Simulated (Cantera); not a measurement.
Predominance diagram of Mg at 900 K against the partial pressures of O2 and Cl2 (log10, bar). Source: NASA polynomial tables (part measured, part estimated), evaluated in Cantera. Candidates: Mg(s), MgCl2(s), MgO(s). Only these pure phases compete in this equilibrium. Not in the tables: oxide halides.

Task: Which phase is stable at these pairs, and which metal-bearing vapour leads over it? (-10.7, -23.3); (-1.1, -11.7); (-13.9, -7.8); (-10.7, -27.2); (-10.7, -19.4); (-8.6, -23.3); (-8.6, -7.8)

Result: 
```csv
log p(O2),log p(Cl2),phase,chief vapour,log p (bar)
-10.7,-23.3,MgO(s),MgCl2,-23.4
-1.1,-11.7,MgO(s),MgCl2,-16.6
-13.9,-7.8,MgO(s),MgCl2,-6.3
-10.7,-27.2,MgO(s),Mg,-26.5
-10.7,-19.4,MgO(s),MgCl2,-19.5
-8.6,-23.3,MgO(s),MgCl2,-24.4
-8.6,-7.8,MgO(s),MgCl2,-8.9
```
